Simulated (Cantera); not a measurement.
Standard-state values (1 bar) from the NASA 1993 polynomials, evaluated with Cantera. Values are per mole of reaction as written; species without (g) are pure solids or liquids, kept so even where they would boil at 1 bar.

### Question
Between 300 and 1248 K, where is each reaction favourable under standard conditions?
- 6 LiCl + O3(g) → 3 Li2O + 6 Cl(g)

### Answer
- 6 LiCl + O3(g) → 3 Li2O + 6 Cl(g): ΔG° is 1086 kJ at 300 K and 677 kJ at 1248 K; it stays positive (K < 1). ΔH° is 1090 kJ and ΔS° 331 J/K at 1248 K.
